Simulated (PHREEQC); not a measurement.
Spent oxide etchant (model solution)

A solution holds 0.015 mol/kgw NH4HF2, 0.09 mol/kgw H2SiF6, 4.1e-05 mol/kgw H3BO3 and 0.0005 mol/kgw H2SO4, at 25 °C. Closed to the air; pH follows from the charge balance.

Equilibrium calculation in PHREEQC: ion-association model, phreeqc.dat.

Q: Give the saturation index SI = log(IAP/K) of Chalcedony (SiO2), SiO2(a) (SiO2), Quartz (SiO2), before anything precipitates. Which could form?

A: Chalcedony -1.95; SiO2(a) -2.79; Quartz -1.52. All of them are undersaturated. (pH 0.89.)

SiF6-2 is the database's only silicon fluoride. Real BF4- forms and hydrolyses slowly; the run takes it at equilibrium.
